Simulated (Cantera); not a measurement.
## Silicon oxide and oxynitride deposition: SiH4 + H2O

Input: 1 mol SiH4, 2.7 mol H2O.

Method: chemical equilibrium by Gibbs-energy minimisation in Cantera with the NASA 1993 tables (ideal gas, pure condensed phases). Candidate condensed phases: H2O, Si, SiO2; 18 gas species. The tables hold silica as quartz up to 1696 K and as liquid above; real silica turns to tridymite and cristobalite and melts near 1996 K. Gases not in the tables: Si(OH)4. Rates play no part.

Map the stable condensed phases over T = 898, 998, 1098, 1198, 1298, 1398, 1498, 1598, 1698, 1798, 1898, 1998 K and P in Pa = 5, 21, 85, 350, 1400, 5900, 24000, 100000.


```
T in K \ P in Pa
              5     21     85    350   1400   5900  24000 100000
   1998       A      A      B      B      B      B      B      B
   1898       A      B      B      B      B      B      B      B
   1798       B      B      B      B      B      B      B      B
   1698       B      B      B      B      B      B      B      B
   1598       B      B      B      B      B      B      B      B
   1498       B      B      B      B      B      B      B      B
   1398       B      B      B      B      B      B      B      B
   1298       B      B      B      B      B      B      B      B
   1198       B      B      B      B      B      B      B      B
   1098       B      B      B      B      B      B      B      B
    998       B      B      B      B      B      B      B      B
    898       B      B      B      B      B      B      B      B
```
A: gas only; B: SiO2.
